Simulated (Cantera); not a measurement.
**Sublimation and decomposition of ceramics: Al2O3 + N2**

Input: 1 mol Al2O3, 0.81 mol N2.

These are equilibrium values from Cantera (NASA tables, ideal gas, pure condensed phases), not measurements of a reactor. Candidate condensed phases: Al, AlN, Al2O3; 16 gas species. Rates play no part.

Q: Map the stable condensed phases over T = 1325, 1425, 1525, 1625, 1725, 1825, 1925, 2025, 2125, 2225, 2325, 2425, 2525 °C and P in Pa = 1, 4, 16, 63, 250, 1000, 4000, 16000, 63000, 250000, 1000000.

A: 
```
T in °C \ P in Pa
               1       4      16      63     250    1000    4000   16000   63000  250000 1000000
   2525        A       A       A       B       B       B       B       B       B       B       B
   2425        A       A       A       B       B       B       B       B       B       B       B
   2325        A       A       B       B       B       B       B       B       B       B       B
   2225        A       B       B       B       B       B       B       B       B       B       B
   2125        B       B       B       B       B       B       B       B       B       B       B
   2025        B       B       B       B       B       B       B       B       B       B       B
   1925        B       B       B       B       B       B       B       B       B       B       B
   1825        B       B       B       B       B       B       B       B       B       B       B
   1725        B       B       B       B       B       B       B       B       B       B       B
   1625        B       B       B       B       B       B       B       B       B       B       B
   1525        B       B       B       B       B       B       B       B       B       B       B
   1425        B       B       B       B       B       B       B       B       B       B       B
   1325        B       B       B       B       B       B       B       B       B       B       B
```
A: gas only; B: Al2O3.
